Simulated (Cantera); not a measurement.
## Dilute partial oxidation

An isothermal, constant-pressure homogeneous reactor starts with 2.24 % C2H4, 4.48 % O2, 93.3 % N2, equivalence ratio 1.5, at 948 K and 1.28 atm.

Detailed kinetics in Cantera: GRI-Mech 3.0 (53 species, 325 reactions). GRI-Mech 3.0 was tuned for natural gas; its chemistry of ethylene as a main component is partial and can be far from experiment. Below about 1000 K GRI-Mech 3.0 lacks low-temperature oxidation paths. The temperature is held fixed by assumption; the heat of reaction is taken as removed at once.

```csv
t (s),x C2H4,x O2,x HCO,x CH2O,x CO,x C2H2,x CH2CO
8.00e-6,0.0224,0.0448,<1e-12,<1e-12,<1e-12,<1e-12,<1e-12
2.95e-5,0.0224,0.0448,<1e-12,<1e-12,<1e-12,<1e-12,<1e-12
0.000109,0.0224,0.0448,<1e-12,<1e-12,<1e-12,2.84e-12,<1e-12
0.000400,0.0224,0.0448,<1e-12,<1e-12,<1e-12,1.05e-11,<1e-12
0.00147,0.0224,0.0448,<1e-12,<1e-12,<1e-12,3.86e-11,<1e-12
0.00543,0.0224,0.0448,<1e-12,<1e-12,<1e-12,1.42e-10,<1e-12
0.0200,0.0224,0.0448,<1e-12,<1e-12,<1e-12,5.23e-10,<1e-12
0.0737,0.0224,0.0448,<1e-12,<1e-12,<1e-12,1.93e-9,<1e-12
0.271,0.0224,0.0448,<1e-12,<1e-12,1.19e-12,7.10e-9,<1e-12
1.00,0.0224,0.0448,<1e-12,9.72e-12,2.14e-11,2.62e-8,7.98e-12
3.68,0.00167,0.00196,4.78e-9,9.51e-5,0.0310,8.03e-5,0.000113
13.6,0.000788,1.17e-5,1.93e-11,8.02e-7,0.0312,4.38e-5,5.52e-6
50.0,0.000770,1.24e-6,2.88e-12,8.99e-8,0.0311,5.35e-5,9.20e-7
```
x: mole fraction; the columns are a selection and need not sum to one.

Equilibrium at this temperature and pressure: C2H4 <1e-12, O2 <1e-12, HCO <1e-12, CH2O 3.47e-10, CO 0.0187, C2H2 <1e-12, CH2CO <1e-12 (gas phase only).
